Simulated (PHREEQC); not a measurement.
Dissolve 1.1 mol KCl and 0.0007 mol H4SiO4 per kg of water at 20 °C. Closed to the air; pH follows from the charge balance.

Computed with PHREEQC (Pitzer model, pitzer.dat).

**Question.** Give the saturation index SI = log(IAP/K) of SiO2(a) (SiO2), Sylvite (KCl), before anything precipitates. Which could form?

**Answer.** SiO2(a) -0.40; Sylvite -1.21. All of them are undersaturated. (pH 6.39.)

In brines, pH and single-ion activities rest on the MacInnes convention.

A positive SI says that a solid can form, not how fast.
